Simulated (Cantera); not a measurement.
# Silicon etching in halogen gases: Si + HBr + H₂

Feed: 1 mol Si, 2.7 mol HBr, 0.59 mol H₂, held at 46.5 Torr.

Equilibrium computed with Cantera from the NASA thermochemical tables; the gas is ideal and each condensed phase is pure. Candidate condensed phases: Br₂, Si; 19 gas species. The tables' values for SiBr₃ are old estimates; treat these amounts as uncertain. Equilibrium is a limit: real reactors are often held back by kinetics, nucleation or transport.

From 225 °C to 1025 °C the condensed part is Si(s). The main Si-bearing gas is SiBr₄ at 225 °C and SiBr₂ at 1025 °C. The share of Si in condensed phases is highest at 825 °C (35.0 %) and lowest at 1025 °C (25.5 %).

```csv
T (°C),x H₂,x SiBr₄,x HBr,x SiBr₂,x SiBr₃,x SiHBr₃,n Si(s)
225,0.739,0.253,1.75e-5,3.25e-11,3.75e-9,0.00750,0.320
325,0.739,0.251,0.000253,1.62e-8,3.05e-7,0.00972,0.319
425,0.737,0.250,0.00168,1.33e-6,6.94e-6,0.0115,0.318
525,0.733,0.247,0.00682,3.54e-5,7.11e-5,0.0129,0.321
625,0.723,0.242,0.0200,0.000445,0.000427,0.0138,0.328
725,0.704,0.230,0.0463,0.00328,0.00174,0.0141,0.340
825,0.670,0.207,0.0890,0.0160,0.00517,0.0134,0.350
925,0.617,0.161,0.144,0.0551,0.0114,0.0112,0.332
1025,0.553,0.0942,0.195,0.132,0.0172,0.00735,0.255
```
x: gas mole fraction; n: condensed amount in mol.
